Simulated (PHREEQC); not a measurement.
Silver or lead bath

A solution holds 0.0115 mol Pb(NO3)2, 0.00115 mol NaNO3 and 6e-05 mol Na2SO4 per kg of water, at 25 °C. Closed to the air; pH follows from the charge balance.

Computed with PHREEQC (ion-association model, phreeqc.dat).

Task: Give the saturation index SI = log(IAP/K) of Anglesite (PbSO4), Pb(OH)2 (Pb(OH)2), before anything precipitates. Which could form?

Result: Anglesite +0.59; Pb(OH)2 -0.61. Supersaturated: Anglesite. (pH 4.92.)

A positive SI says that a solid can form, not how fast.
